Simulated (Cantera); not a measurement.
An isothermal, constant-pressure homogeneous reactor starts with 0.256 % C2H6, 1.18 % O2, 98.6 % N2, at 1250 K and 8.00 bar.

Model: GRI-Mech 3.0 (53 species, 325 reactions), integrated in Cantera.

x: mole fraction; the columns are a selection and need not sum to one.

| t (s) | x C2H6 | x O2 | x HO2 | x CO2 | x C2H2 | x CH4 | x NO |
|---|---|---|---|---|---|---|---|
| 6.00e-6 | 0.00256 | 0.0118 | ___ | <1e-12 | <1e-12 | 2.53e-9 | <1e-12 |
| 4.80e-5 | 0.00256 | 0.0118 | ___ | 8.81e-11 | 2.40e-12 | 1.49e-7 | <1e-12 |
| 0.000383 | 0.00225 | 0.0117 | ___ | 1.41e-7 | 3.59e-7 | 4.16e-6 | 1.61e-12 |
| 0.00306 | 2.32e-9 | 0.00456 | ___ | 0.00182 | 1.58e-9 | 6.37e-6 | 1.73e-8 |
| 0.0245 | <1e-12 | 0.00308 | ___ | 0.00466 | <1e-12 | <1e-12 | 4.75e-8 |
| 0.196 | <1e-12 | 0.00285 | ___ | 0.00512 | <1e-12 | <1e-12 | 6.42e-8 |
| 1.57 | <1e-12 | 0.00285 | 4.39e-10 | 0.00512 | <1e-12 | <1e-12 | 6.81e-8 |
| 12.5 | <1e-12 | 0.00285 | 4.24e-10 | 0.00512 | <1e-12 | <1e-12 | 6.84e-8 |
| 100 | <1e-12 | 0.00285 | 4.24e-10 | 0.00512 | <1e-12 | <1e-12 | 6.89e-8 |

Question: Fill in the missing entries.

Answer: 
- 6.00e-6, x HO2: 1.30e-9
- 4.80e-5, x HO2: 2.55e-7
- 0.000383, x HO2: 3.02e-5
- 0.00306, x HO2: 6.70e-6
- 0.0245, x HO2: 1.73e-6
- 0.196, x HO2: 1.42e-8
